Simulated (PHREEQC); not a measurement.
Part of a PHREEQC output (ion-association model, phreeqc.dat) (species under 1e-09 mol/kgw left out):

```
Initial solution 1.

-----------------------------Solution composition------------------------------

	Elements           Molality       Moles

	C(4)              1.000e-05   1.000e-05
	N(-3)             1.000e-03   1.000e-03

----------------------------Description of solution----------------------------

                                       pH  =  10.065      Charge balance
                                       pe  =   4.000
    Specific Conductance (µS/cm,  25°C)  = 33
                        Density (g/cm³)  =   0.99704
                               Volume (L)  =   1.00299
                        Activity of water  =   1.000
                 Ionic strength (mol/kgw)  =   1.364e-04
                       Mass of water (kg)  =   1.000e+00
                 Total alkalinity (eq/kg)  =   1.000e-03
                       Total CO2 (mol/kg)  =   1.000e-05
                       Temperature (°C)  =  25.00
                  Electrical balance (eq)  =   8.804e-14
 Percent error, 100*(Cat-|An|)/(Cat+|An|)  =   0.00
                               Iterations  =   7
                                  Total H  = 1.110157e+02
                                  Total O  = 5.550637e+01

----------------------------Distribution of species----------------------------

                                               Log       Log       Log    mole V
   Species          Molality    Activity  Molality  Activity     Gamma  cm³/mol

   OH-             1.192e-04   1.176e-04    -3.924    -3.930    -0.006     -4.13
   H2O             5.551e+01   1.000e+00     1.744    -0.000     0.000     18.07
C(4)          1.000e-05
   HCO3-           6.380e-06   6.295e-06    -5.195    -5.201    -0.006     24.66
   CO3-2           3.619e-06   3.429e-06    -5.441    -5.465    -0.023     -5.35
   CO2             1.218e-09   1.218e-09    -8.914    -8.914     0.000     34.43
N(-3)         1.000e-03
   NH3             8.672e-04   8.672e-04    -3.062    -3.062     0.000     24.42
   NH4+            1.328e-04   1.310e-04    -3.877    -3.883    -0.006     17.94

------------------------------Saturation indices-------------------------------

  Phase               SI** log IAP   log K(298 K,   1 atm)

  CO2(g)           -7.45     -8.91   -1.47  CO2
  H2(g)           -28.18    -31.28   -3.10  H2
  H2O(g)           -1.50     -0.00    1.50  H2O
  NH3(g)           -4.86     -3.06    1.80  NH3
  O2(g)           -26.93    -29.82   -2.89  O2

**For a gas, SI = log10(fugacity). Fugacity = pressure * phi / 1 atm.
  For ideal gases, phi = 1.
```

**Question.** What share of the C does its main species hold, and what mean charge does dissolved C carry?

**Answer.** HCO3- holds 64 % of the C; over all its species the charge per C is -1.36.

Precipitation was switched off in this run. Complexes and solids missing from the database can't appear. Rows of some solids may be left out of the saturation table. The pe isn't typed and stays at its default of 4, so the indices of metals, sulfur and redox gases mean little.
